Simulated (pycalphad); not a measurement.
## Effect of Ti content in Si-Ti

All values are pycalphad results on the COST 507 light-alloy database (1999) (1 atm), not direct measurements. The data set is of 1999 and partly superseded. Amounts are mole fractions of atoms.

```tsv
alloy	liquidus (K)	first solid	solidus (K)	phases at 1040 K
Si-17.77Ti (at.%)	?	?	?	?
Si-35.55Ti (at.%)	1752	SI2TI	1747	SI2TI 0.87, SITI 0.13
Si-53.33Ti (at.%)	2266	SI3TI5	1843	SI4TI5 0.60, SITI 0.40
Si-71.1Ti (at.%)	2268	SI3TI5	1613	SITI3 0.68, SI3TI5 0.32
```

### Question
Complete the blanks.

### Answer

- Si-17.77Ti (at.%), liquidus (K): 1614
- Si-17.77Ti (at.%), first solid: diamond (Si)
- Si-17.77Ti (at.%), solidus (K): 1604
- Si-17.77Ti (at.%), phases at 1040 K: SI2TI 0.53, diamond (Si) 0.47

Database names, with the compositions (at.%) that they take in these runs: SI2TI: Si 67 Ti 33; SITI: Si 50 Ti 50; SI3TI5: Ti 60-64 Si 36-40; SI4TI5: Ti 56 Si 44; SITI3: Ti 75 Si 25.
